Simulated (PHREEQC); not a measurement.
Part of a PHREEQC output (ion-association model, phreeqc.dat) (species under 1e-09 mol/kgw left out):

```
Initial solution 1.

-----------------------------Solution composition------------------------------

	Elements           Molality       Moles

	F                 8.602e-01   8.602e-01
	K                 1.800e-04   1.800e-04

----------------------------Description of solution----------------------------

                                       pH  =   1.475      Charge balance
                                       pe  =   4.000
    Specific Conductance (µS/cm,  66°C)  = 25868
                        Density (g/cm³)  =   0.98577
                               Volume (L)  =   1.03190
                        Activity of water  =   0.985
                 Ionic strength (mol/kgw)  =   3.941e-02
                       Mass of water (kg)  =   1.000e+00
                 Total alkalinity (eq/kg)  =  -8.600e-01
                       Temperature (°C)  =  66.00
                  Electrical balance (eq)  =  -2.577e-16
 Percent error, 100*(Cat-|An|)/(Cat+|An|)  =  -0.00
                               Iterations  =  10
                                  Total H  = 1.118724e+02
                                  Total O  = 5.550622e+01

----------------------------Distribution of species----------------------------

                                               Log       Log       Log    mole V
   Species          Molality    Activity  Molality  Activity     Gamma  cm³/mol

   H+              3.923e-02   3.349e-02    -1.406    -1.475    -0.069      0.00
   H2O             5.551e+01   9.852e-01     1.744    -0.006     0.000     18.38
F             8.602e-01
   HF              7.902e-01   7.974e-01    -0.102    -0.098     0.004     13.67
   HF2-            3.059e-02   2.515e-02    -1.514    -1.599    -0.085     22.78
   F-              8.816e-03   7.181e-03    -2.055    -2.144    -0.089     -1.79
K             1.800e-04
   K+              1.800e-04   1.468e-04    -3.745    -3.833    -0.088      9.99

------------------------------Saturation indices-------------------------------

  Phase               SI** log IAP   log K(339 K,   1 atm)

  H2(g)           -11.12    -14.26   -3.14  H2
  H2O(g)           -0.60     -0.01    0.59  H2O
  O2(g)           -49.17    -52.25   -3.08  O2

**For a gas, SI = log10(fugacity). Fugacity = pressure * phi / 1 atm.
  For ideal gases, phi = 1.
```

Question: What share of the F does its main species hold, and what mean charge does dissolved F carry?

Answer: HF holds 92 % of the F; over all its species the charge per F is -0.05.

No solid was allowed to form. Constants without temperature data keep their 25 °C values here. Rows of some solids may be left out of the saturation table. The pe isn't typed and stays at its default of 4, so the indices of metals, sulfur and redox gases mean little. The printed conductance leaves out ions that have no diffusion coefficient in the database. Solids whose constants lack an enthalpy keep their 25 °C log K in the table.
